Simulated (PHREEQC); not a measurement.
1.3 g of hydrous ferric oxide (600 m²/g; 0.2 weak and 0.005 strong sites per Fe, Dzombak-Morel constants, diffuse double layer) in 1 kg of water with 0.1 mol/kgw of an inert sodium salt and 0.041 mmol/kgw NaF and 3 mmol/kgw CdCl2, at 25 °C; the pH is set by adding NaOH or the inert anion's acid. O2 is buffered at 0.21 atm. No CO2 enters from the air. No solid was allowed to form.

Base run: PHREEQC, ion-association model, wateq4f.dat. Each further column changes one thing. The table gives F sorbed (%).

```tsv
pH	base	no electrostatic term (-no_edl)	background salt from 0.1 to 0.01 mol/kgw	oxide from 1.3 to 6.5 g/kgw
3	90.0	2.6	97.9	97.8
3.5	93.0	3.9	98.5	98.5
4	93.4	4.7	98.4	98.6
4.5	92.2	5.0	97.6	98.3
5	89.1	5.1	96.0	97.6
5.5	83.2	5.2	92.5	96.2
6	73.0	5.0	85.2	93.3
6.5	59.4	4.2	73.7	87.9
7	47.8	2.5	61.6	79.1
7.5	34.7	1.4	45.1	63.8
8	19.1	0.7	25.2	41.8
8.5	8.0	0.4	10.6	21.4
9	2.8	0.2	3.8	9.2
```

In at least one series the solution becomes supersaturated in solids that the run did not let form, among them Cd(OH)2. The oxide is taken as insoluble; below pH 4 it would dissolve.
